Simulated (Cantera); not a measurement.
**Pb + CO + NH3 (metals in furnace atmospheres)**

Feed: 1 mol Pb, 3.6 mol CO, 0.52 mol NH3, held at 13300 Pa.

Cantera equilibrium calculation (NASA polynomials, part measured and part estimated; ideal gas, pure solids and liquids). Candidate condensed phases: C, C6H6, C7H8, C8H18, H2O, Pb, PbO, PbO2, Pb3O4; 139 gas species. Equilibrium is a limit: real reactors are often held back by kinetics, nucleation or transport.

From 700 °C to 1100 °C the condensed part is C(graphite) + Pb(l). At 1150 °C the condensed part is Pb(l). The main Pb-bearing gas is Pb throughout. The share of Pb in condensed phases is highest at 700 °C (100.0 %) and lowest at 1150 °C (57.4 %).

```csv
T (°C),x CO,x H2,x Pb,x CO2,x N2,x H2O,n C(graphite),n Pb(l)
700,0.695,0.170,6.56e-5,0.0646,0.0602,0.00979,0.319,1.000
750,0.743,0.168,0.000200,0.0263,0.0578,0.00456,0.138,0.999
800,0.762,0.168,0.000548,0.0109,0.0567,0.00221,0.0593,0.997
850,0.769,0.168,0.00137,0.00476,0.0563,0.00113,0.0267,0.994
900,0.771,0.167,0.00316,0.00221,0.0560,0.000610,0.0127,0.985
950,0.769,0.167,0.00681,0.00109,0.0557,0.000344,0.00639,0.968
1000,0.764,0.166,0.0138,0.000560,0.0553,0.000201,0.00334,0.935
1050,0.755,0.164,0.0264,0.000300,0.0546,0.000121,0.00177,0.874
1100,0.738,0.160,0.0481,0.000165,0.0533,7.37e-5,0.000897,0.765
1150,0.711,0.154,0.0841,9.17e-5,0.0513,4.50e-5,0,0.574
```
x: gas mole fraction; n: condensed amount in mol.
